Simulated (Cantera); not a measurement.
Feed: 1 mol C2H4, 0.1 mol O2, 1.2 mol N2, equilibrated at 1.00 bar.

These are equilibrium values from Cantera (NASA tables, ideal gas, pure condensed phases), not measurements of a reactor. Candidate condensed phases: C, C6H6, C7H8, C8H18, H2O; 136 gas species. Kinetics and transport are ignored.

At 1425 °C, list the 5 most abundant gas species with their mole fractions, and the condensed phases.

H2 0.587, N2 0.352, CO 0.0588, HCN 0.00165, CH4 0.000380. Condensed: C(graphite).
